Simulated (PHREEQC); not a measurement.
PHREEQC input (ion-association model, wateq4f.dat):

```
SOLUTION 1
  temp 20
  units mmol/kgw
  pH 7 charge
  Cl 141
  Ca 19
  Cu(2) 45
END
```

Output:

```
Initial solution 1.

-----------------------------Solution composition------------------------------

	Elements           Molality       Moles

	Ca                1.900e-02   1.900e-02
	Cl                1.410e-01   1.410e-01
	Cu(2)             4.500e-02   4.500e-02

----------------------------Description of solution----------------------------

                                       pH  =   1.983      Charge balance
                                       pe  =   4.000
                        Activity of water  =   0.996
                 Ionic strength (mol/kgw)  =   1.969e-01
                       Mass of water (kg)  =   1.000e+00
                 Total alkalinity (eq/kg)  =  -1.300e-02
                       Temperature (°C)  =  20.00
                  Electrical balance (eq)  =   6.228e-16
 Percent error, 100*(Cat-|An|)/(Cat+|An|)  =   0.00
                               Iterations  =   8
                                  Total H  = 1.110254e+02
                                  Total O  = 5.550622e+01

----------------------------Distribution of species----------------------------

                                               Log       Log       Log    mole V
   Species          Molality    Activity  Molality  Activity     Gamma  cm³/mol

   H+              1.300e-02   1.039e-02    -1.886    -1.983    -0.097      0.00
   OH-             9.167e-13   6.509e-13   -12.038   -12.187    -0.149     (0)
   H2O             5.551e+01   9.964e-01     1.744    -0.002     0.000     18.05
Ca            1.900e-02
   Ca+2            1.900e-02   6.187e-03    -1.721    -2.209    -0.487     (0)
   CaOH+           1.297e-13   9.844e-14   -12.887   -13.007    -0.120     (0)
Cl            1.410e-01
   Cl-             1.369e-01   9.784e-02    -0.864    -1.009    -0.146     (0)
   CuCl+           3.869e-03   2.791e-03    -2.412    -2.554    -0.142     (0)
   CuCl2           1.327e-04   1.388e-04    -3.877    -3.858     0.020     (0)
   CuCl3-          6.105e-08   4.404e-08    -7.214    -7.356    -0.142     (0)
   CuCl4-2         6.353e-11   1.920e-11   -10.197   -10.717    -0.520     (0)
Cu(2)         4.500e-02
   Cu+2            4.100e-02   1.359e-02    -1.387    -1.867    -0.479     (0)
   CuCl+           3.869e-03   2.791e-03    -2.412    -2.554    -0.142     (0)
   CuCl2           1.327e-04   1.388e-04    -3.877    -3.858     0.020     (0)
   CuCl3-          6.105e-08   4.404e-08    -7.214    -7.356    -0.142     (0)
   CuOH+           1.807e-08   1.303e-08    -7.743    -7.885    -0.142     (0)
   Cu2(OH)2+2      1.426e-10   4.486e-11    -9.846   -10.348    -0.502     (0)
   CuCl4-2         6.353e-11   1.920e-11   -10.197   -10.717    -0.520     (0)
   Cu(OH)2         2.495e-12   2.611e-12   -11.603   -11.583     0.020     (0)
   Cu(OH)3-        2.014e-23   1.508e-23   -22.696   -22.822    -0.126     (0)
   Cu(OH)4-2       9.169e-34   2.885e-34   -33.038   -33.540    -0.502     (0)
H(0)          1.538e-15
   H2              7.688e-16   8.044e-16   -15.114   -15.095     0.020     (0)
O(0)          0.000e+00
   O2              0.000e+00   0.000e+00   -63.855   -63.835     0.020     (0)

------------------------------Saturation indices-------------------------------

  Phase               SI** log IAP   log K(293 K,   1 atm)

  Atacamite        -6.37      1.20    7.57  Cu2(OH)3Cl
  Cu(OH)2          -6.73      2.10    8.83  Cu(OH)2
  H2(g)           -11.97    -15.09   -3.13  H2
  H2O(g)           -1.64     -0.00    1.64  H2O
  Melanothallite   -7.77     -3.89    3.88  CuCl2
  O2(g)           -60.98    -63.84   -2.85  O2
  Portlandite     -21.43      1.75   23.19  Ca(OH)2
  Tenorite         -5.71      2.10    7.81  CuO

**For a gas, SI = log10(fugacity). Fugacity = pressure * phi / 1 atm.
  For ideal gases, phi = 1.
```

No solid was allowed to form. Species that the database lacks are ignored. Rows of some solids may be left out of the saturation table. The pe isn't typed and stays at its default of 4, so the indices of metals, sulfur and redox gases mean little.
